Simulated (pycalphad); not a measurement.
An equivalent pycalphad script:

```python
from pycalphad import Database, equilibrium, calculate, variables as v
import numpy as np
db = Database('COST507.tdb')
comps = ['TI', 'SI', 'VA']
phases = ['BCC_A2', 'DIAMOND_A4', 'HCP_A3', 'LIQUID', 'SI2TI', 'SI3TI5', 'SI4TI5', 'SITI', 'SITI3']
eq = equilibrium(db, comps, phases, {v.X('SI'): 0.0046, v.T: np.arange(2600, 499, -75), v.P: 101325, v.N: 1}, output=['HM', 'SM'])
```

All values are pycalphad results on the COST 507 light-alloy database (1999) (1 atm), not direct measurements. These are 1990s assessments: newer ones move some temperatures and phases. Amounts are mole fractions of atoms. Diffusion is slow at the low end, where real alloys seldom reach equilibrium.

Results at three of the temperatures:

```
T = 2525.00 K, P = 101325 Pa, N = 1 mol of atoms
G = -182412 J/mol, H = 96143 J/mol, S = 110.32 J/(mol K)  (SER reference)
chemical potentials (J/mol): Ti -181327, Si -417082
phase             fraction      x(Ti)      x(Si)
LIQUID              1.0000     0.9954     0.0046
```

```
T = 2075.00 K, P = 101325 Pa, N = 1 mol of atoms
G = -134742 J/mol, H = 75352 J/mol, S = 101.25 J/(mol K)  (SER reference)
chemical potentials (J/mol): Ti -133702, Si -359715
phase             fraction      x(Ti)      x(Si)
LIQUID              1.0000     0.9954     0.0046
```

```
T = 1475.00 K, P = 101325 Pa, N = 1 mol of atoms
G = -81092 J/mol, H = 38908 J/mol, S = 81.36 J/(mol K)  (SER reference)
chemical potentials (J/mol): Ti -80222, Si -269465
phase             fraction      x(Ti)      x(Si)
BCC_A2              1.0000     0.9954     0.0046
```

Changes of the phase set, refined by bisection:

```
T (K)   phases above  phases below
------  ------------  ------------
1932.4        liquid  bcc + liquid
1878.2  bcc + liquid           bcc
1148.4           bcc     bcc + hcp
1140.2     bcc + hcp           hcp
1035.1           hcp   hcp + SITI3
```

Database names, with the compositions (at.%) that they take in these runs: SITI3: Ti 75 Si 25. BCC_A2 is bcc.
